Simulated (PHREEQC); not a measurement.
Hard or scaling water

Consider water at 25 °C with 8.4 mmol/kgw SrCl2, 0.073 mmol/kgw Na2SO4 and 0.0043 mmol/kgw H4SiO4. Closed to the air; pH follows from the charge balance.

Model: ion-association model, phreeqc.dat, run in PHREEQC.

Each row changes one thing in this solution. This is a speciation only: nothing precipitates in the calculation.

```tsv
case	pH	SO4-2 (mol/kgw)	SrSO4 (mol/kgw)	SrOH+ (mol/kgw)	SI of Celestite (SrSO4)	SI of Halite (NaCl)
as made	6.97	4.86e-5	2.44e-5	2.62e-9	-0.24	-7.31
SrCl2 from 0.0084 to 0.00084 mol/kgw	6.98	6.61e-5	6.85e-6	3.48e-10	-0.80	-8.23
SrCl2 from 0.0084 to 0.00924 mol/kgw	6.97	4.78e-5	2.52e-5	2.84e-9	-0.23	(withheld)
Na2SO4 from 7.3e-05 to 0.000365 mol/kgw	6.98	0.000244	0.000120	2.60e-9	+0.45	(withheld)
diluted 100-fold with water	7.00	7.20e-7	1.02e-8	4.05e-11	-3.62	-11.20
H4SiO4 left out	6.99	4.86e-5	2.44e-5	2.70e-9	-0.24	-7.31
Na2SO4 from 7.3e-05 to 6.57e-05 mol/kgw	6.97	4.37e-5	2.20e-5	2.62e-9	-0.29	(withheld)
temperature from 25 to 10 °C	7.22	5.11e-5	2.19e-5	4.67e-9	-0.29	(withheld)
```

Question: Some entries are withheld; supply them.

Answer: 
- SrCl2 from 0.0084 to 0.00924 mol/kgw, SI of Halite (NaCl): -7.28
- Na2SO4 from 7.3e-05 to 0.000365 mol/kgw, SI of Halite (NaCl): -6.62
- Na2SO4 from 7.3e-05 to 6.57e-05 mol/kgw, SI of Halite (NaCl): -7.36
- temperature from 25 to 10 °C, SI of Halite (NaCl): -7.30

Some of these states are supersaturated (in Celestite, for instance). At this temperature some constants are extrapolated from 25 °C, and those without enthalpy data are left unchanged.
